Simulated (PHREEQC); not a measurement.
PHREEQC input (Pitzer model, pitzer.dat):

```
SOLUTION 1
  temp 48
  units mmol/kgw
  pH 7 charge
  S(6) 15
  Na 15.064
  B 0.128
END
```

Output:

```
Initial solution 1.

-----------------------------Solution composition------------------------------

	Elements           Molality       Moles

	B                 1.280e-04   1.280e-04
	Na                1.506e-02   1.506e-02
	S(6)              1.500e-02   1.500e-02

----------------------------Description of solution----------------------------

                                       pH  =   2.153      Charge balance
                                       pe  =   4.000
    Specific Conductance (µS/cm,  48°C)  = 7369
                        Density (g/cm³)  =   0.99031
                               Volume (L)  =   1.01161
                        Activity of water  =   0.999
                 Ionic strength (mol/kgw)  =   3.221e-02
                       Mass of water (kg)  =   1.000e+00
                 Total alkalinity (eq/kg)  =  -1.494e-02
                       Temperature (°C)  =  48.00
                  Electrical balance (eq)  =  -1.653e-13
 Percent error, 100*(Cat-|An|)/(Cat+|An|)  =  -0.00
                               Iterations  =  15
                         Gamma iterations  =   3
                      Osmotic coefficient  =   0.90757
                         Density of water  =   0.98892
                                  Total H  = 1.110278e+02
                                  Total O  = 5.556660e+01

----------------------------Distribution of species----------------------------

                                                    MacInnes  MacInnes
                                MacInnes       Log       Log       Log    mole V
   Species          Molality    Activity  Molality  Activity     Gamma  cm³/mol

   H+              8.541e-03   7.034e-03    -2.068    -2.153    -0.084      0.00
   OH-             8.302e-12   6.895e-12   -11.081   -11.161    -0.081     -3.58
   H2O             5.551e+01   9.994e-01     1.744    -0.000     0.000     18.22
B             1.280e-04
   B(OH)3          1.280e-04   1.277e-04    -3.893    -3.894    -0.001     40.58
   B(OH)4-         1.270e-11   1.046e-11   -10.896   -10.980    -0.084     (0)
   B3O3(OH)4-      1.090e-17   8.781e-18   -16.962   -17.056    -0.094     (0)
   B4O5(OH)4-2     8.546e-28   3.951e-28   -27.068   -27.403    -0.335     (0)
Na            1.506e-02
   Na+             1.506e-02   1.254e-02    -1.822    -1.902    -0.079     -0.38
S(6)          1.500e-02
   SO4-2           8.605e-03   4.137e-03    -2.065    -2.383    -0.318     16.51
   HSO4-           6.395e-03   5.380e-03    -2.194    -2.269    -0.075     41.39

------------------------------Saturation indices-------------------------------

  Phase               SI** log IAP   log K(321 K,   1 atm)

  Borax           -27.54    -15.07   12.46  Na2(B4O5(OH)4):8H2O
  Boric_acid,s     -3.86     -3.89   -0.03  B(OH)3
  H2O(g)           -0.96     -0.00    0.96  H2O
  Mirabilite       -5.77     -6.19   -0.42  Na2SO4:10H2O
  NaB5O8:5H2O     -25.11    -19.22    5.89  NaB5O8:5H2O
  NaBO2:4H2O      -13.21     -3.64    9.57  NaBO2:4H2O
  Thenardite       -5.77     -6.19   -0.41  Na2SO4

**For a gas, SI = log10(fugacity). Fugacity = pressure * phi / 1 atm.
  For ideal gases, phi = 1.
```

No solid was allowed to form. Complexes and solids missing from the database can't appear. Constants without temperature data keep their 25 °C values here. Rows of some solids may be left out of the saturation table. The pe isn't typed and stays at its default of 4, so the indices of metals, sulfur and redox gases mean little. Solids whose constants lack an enthalpy keep their 25 °C log K in the table.
